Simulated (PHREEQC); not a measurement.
Part of a PHREEQC output (ion-association model, phreeqc.dat) (species under 1e-09 mol/kgw left out):

```
Initial solution 1.

-----------------------------Solution composition------------------------------

	Elements           Molality       Moles

	F                 2.434e-01   2.434e-01
	N(-3)             1.700e-03   1.700e-03
	S(6)              2.600e-03   2.600e-03
	Si                4.100e-06   4.100e-06

----------------------------Description of solution----------------------------

                                       pH  =   1.741      Charge balance
                                       pe  =   4.000
    Specific Conductance (µS/cm,  20°C)  = 6513
                        Density (g/cm³)  =   1.00043
                               Volume (L)  =   1.00473
                        Activity of water  =   0.996
                 Ionic strength (mol/kgw)  =   2.348e-02
                       Mass of water (kg)  =   1.000e+00
                 Total alkalinity (eq/kg)  =  -2.469e-01
                       Temperature (°C)  =  20.00
                  Electrical balance (eq)  =  -1.080e-17
 Percent error, 100*(Cat-|An|)/(Cat+|An|)  =  -0.00
                               Iterations  =  20
                                  Total H  = 1.112661e+02
                                  Total O  = 5.551662e+01

----------------------------Distribution of species----------------------------

                                               Log       Log       Log    mole V
   Species          Molality    Activity  Molality  Activity     Gamma  cm³/mol

   H+              2.052e-02   1.815e-02    -1.688    -1.741    -0.053      0.00
   H2O             5.551e+01   9.956e-01     1.744    -0.002     0.000     18.05
F             2.434e-01
   HF              2.169e-01   2.181e-01    -0.664    -0.661     0.002     12.26
   F-              1.019e-02   8.758e-03    -1.992    -2.058    -0.066     -1.28
   HF2-            8.137e-03   7.028e-03    -2.090    -2.153    -0.064     21.92
   SiF6-2          4.100e-06   2.317e-06    -5.387    -5.635    -0.248     42.67
N(-3)         1.700e-03
   NH4+            1.685e-03   1.438e-03    -2.773    -2.842    -0.069     17.89
   NH4SO4-         1.536e-05   1.326e-05    -4.814    -4.877    -0.064     36.18
S(6)          2.600e-03
   HSO4-           1.315e-03   1.136e-03    -2.881    -2.945    -0.064     40.02
   SO4-2           1.270e-03   7.161e-04    -2.896    -3.145    -0.249     14.24
   NH4SO4-         1.536e-05   1.326e-05    -4.814    -4.877    -0.064     36.18
Si            4.100e-06
   SiF6-2          4.100e-06   2.317e-06    -5.387    -5.635    -0.248     42.67

------------------------------Saturation indices-------------------------------

  Phase               SI** log IAP   log K(293 K,   1 atm)

  Chalcedony      -13.10    -16.71   -3.61  SiO2
  H2(g)           -11.52    -14.61   -3.09  H2
  H2O(g)           -1.64     -0.00    1.63  H2O
  NH3(g)          -12.40    -10.50    1.90  NH3
  O2(g)           -61.95    -64.80   -2.85  O2
  Quartz          -12.66    -16.71   -4.06  SiO2
  SiO2(a)         -13.96    -16.71   -2.75  SiO2

**For a gas, SI = log10(fugacity). Fugacity = pressure * phi / 1 atm.
  For ideal gases, phi = 1.
```

Problem. What share of the F does its main species hold, and what mean charge does dissolved F carry?

Solution. HF holds 89 % of the F; over all its species the charge per F is -0.08.

Precipitation was switched off in this run. SiF6-2 is the database's only silicon fluoride. Rows of some solids may be left out of the saturation table. The pe isn't typed and stays at its default of 4, so the indices of metals, sulfur and redox gases mean little. The printed conductance leaves out ions that have no diffusion coefficient in the database.
